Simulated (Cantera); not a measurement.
Cantera run:

```python
import numpy as np
import cantera as ct

gas_names = """
    C CCL CCL2 CCL3 CCL4 CH CHCL CHCL3 CH2 CH2CL2 CH3 CH3CL CH4 C2 C2CL2 C2CL4 C2CL6 C2H C2HCL
    C2H2,acetylene C2H2,vinylidene C2H3,vinyl C2H4 C2H5 C2H6 C3 C3H3,propargyl C3H4,allene C3H4,propyne
    C3H4,cyclo- C3H5,allyl C3H6,propylene C3H6,cyclo- C3H7,n-propyl C3H7,i-propyl C3H8 C4 C4H2
    C4H4,1,3-cyclo- C4H6,butadiene C4H6,2-butyne C4H6,cyclo- C4H8,1-butene C4H8,cis2-buten
    C4H8,tr2-butene C4H8,isobutene C4H8,cyclo- C4H9,n-butyl C4H9,i-butyl C4H9,s-butyl C4H9,t-butyl
    C4H10,isobutane C4H10,n-butane C5 C5H6,1,3cyclo- C5H8,cyclo- C5H10,1-pentene C5H10,cyclo-
    C5H11,pentyl C5H11,t-pentyl C5H12,n-pentane C5H12,i-pentane CH3C(CH3)2CH3 C6H2 C6H5,phenyl C6H6
    C6H10,cyclo- C6H12,1-hexene C6H12,cyclo- C6H13,n-hexyl C7H7,benzyl C7H8 C7H14,1-heptene
    C7H15,n-heptyl C7H16,n-heptane C8H8,styrene C8H10,ethylbenz C8H16,1-octene C8H17,n-octyl
    C8H18,isooctane C8H18,n-octane C9H19,n-nonyl C10H8,naphthale C10H21,n-decyl C12H9,o-bipheny
    C12H10,bipheny CL CL2 H HCL H2
""".split()
cond_names = """
    C(gr) C6H6(L) C7H8(L) C8H18(L),n-octa
""".split()


def load(file, names, dense=False):
    # The tables refer to 1 bar. Condensed volumes are neglected.
    table = {s.name: s for s in ct.Species.list_from_file(file)}
    out = []
    for n in names:
        d = dict(table[n].input_data)
        d["thermo"] = dict(d["thermo"], **{"reference-pressure": 1e5})
        if dense:
            d["equation-of-state"] = {"model": "constant-volume", "density": "1e6 g/cm^3"}
        out.append(ct.Species.from_dict(d))
    return out


gas = ct.Solution(thermo="ideal-gas", species=load("nasa_gas.yaml", gas_names))
cond = {s.name: ct.Solution(thermo="fixed-stoichiometry", species=[s], name=s.name)
        for s in load("nasa_condensed.yaml", cond_names, dense=True)}
atoms = {
    'CH3Cl': {'C': 1, 'H': 3, 'CL': 1},
    'CH4': {'C': 1, 'H': 4},
}
top_T = {'C(gr)': 4500}  # K; cautious upper limits of use, not melting points


def equilibrate(T, P, feed):
    n = {}
    for name, mol in feed.items():
        for a, k in atoms[name].items():
            n[a] = n.get(a, 0.0) + k * mol
    gas.TPX = T, P, n
    mass = sum(n.values()) * gas.mean_molecular_weight
    gas.equilibrate("TP")
    valid = [c for c in cond.values() if c.min_temp <= T <= top_T.get(c.name, c.max_temp)]
    mix = ct.Mixture([(gas, mass / gas.mean_molecular_weight)] + [(c, 0.0) for c in valid])
    mix.T, mix.P = T, P
    mix.equilibrate("TP", solver="vcs", rtol=1e-11, max_steps=5000)
    return mix


results = []
feed = {'CH3Cl': 1, 'CH4': 0.16}  # mol
T = 675  # K
P = 250  # Pa
mix = equilibrate(T, P, feed)
results.append((T, P, feed, dict(zip(mix.species_names, mix.species_moles))))
print(gas.report(threshold=1e-06))
for i in range(1, mix.n_phases):
    print(f"{mix.phase(i).name:16s} {mix.phase_moles(i):12.5e} mol")
```

It prints:

```
       temperature   675 K
          pressure   250 Pa
           density   0.00076546 kg/m^3
  mean mol. weight   17.184 kg/kmol
   phase of matter   gas

                          1 kg             1 kmol
                     ---------------   ---------------
          enthalpy       -1.7433e+06       -2.9957e+07  J
   internal energy       -2.0699e+06       -3.5569e+07  J
           entropy             13723        2.3582e+05  J/K
    Gibbs function       -1.1007e+07       -1.8913e+08  J
 heat capacity c_p            1737.8             29863  J/K
 heat capacity c_v              1254             21548  J/K

                      mass frac. Y      mole frac. X     chem. pot. / RT
                     ---------------   ---------------   ---------------
               CH4          0.010417          0.011157           -47.477
               HCL           0.92471           0.43584           -46.658
                H2          0.064878             0.553           -23.209
     [  +88 minor]        4.3567e-09        1.7551e-09

C(gr)             1.13440e+00 mol
```

Method: chemical equilibrium by Gibbs-energy minimisation in Cantera with the NASA 1993 tables (ideal gas, pure condensed phases).
